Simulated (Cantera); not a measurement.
Cantera with NASA thermochemical tables; ideal gases at 1 bar, condensed phases pure. Values are per mole of reaction as written; species without (g) are pure solids or liquids, kept so even where they would boil at 1 bar. TiC: taken at fixed stoichiometry.

7 Cl2(g) + 2 TiC → 2 CCl4(g) + 2 TiCl3(g), with ΔH° = -902.0 kJ and ΔS° = -356.0 J/K at 300 K.

Task: How far is the shortcut ΔG° ≈ ΔH°(300 K) − T·ΔS°(300 K) from the full temperature-dependent value at 700, 800, 900, 1000, 1100, 1200, 1300 K?

Result: 
| T (K) | shortcut (kJ) | full (kJ) | difference (kJ) | difference in log10 K |
|---|---|---|---|---|
| 700 | -652.8 | -654.9 | 2.1 | -0.16 |
| 800 | -617.2 | -620.5 | 3.3 | -0.22 |
| 900 | -581.6 | -586.3 | 4.7 | -0.27 |
| 1000 | -546.0 | -552.2 | 6.2 | -0.33 |
| 1100 | -510.4 | -518.4 | 8.0 | -0.38 |
| 1200 | -474.8 | -484.6 | 9.8 | -0.43 |
| 1300 | -439.2 | -451.0 | 11.8 | -0.47 |
The shortcut ignores the heat-capacity change of the reaction.
